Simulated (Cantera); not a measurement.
An isothermal, constant-pressure homogeneous reactor starts with C₂H₄ : O₂ : N₂ = 0.0026 : 0.002 : 1 (molar parts), equivalence ratio 3.9, at 1050 K and 1.00 atm.

Cantera simulation using GRI-Mech 3.0 (53 species, 325 reactions); the numbers are that mechanism's predictions, not measurements. GRI-Mech 3.0 was tuned for natural gas; its chemistry of ethylene as a main component is partial and can be far from experiment.

Question: Predict: x(C₂H₄) at 20.0 s; x(O₂) at 20.0 s; x(CH₄) at 20.0 s.

Answer: 
- x(C₂H₄) at 20.0 s: 0.000504 (gas-phase equilibrium 3.88e-6)
- x(O₂) at 20.0 s: 1.82e-6 (gas-phase equilibrium <1e-12)
- x(CH₄) at 20.0 s: 0.000385 (gas-phase equilibrium 0.000501)
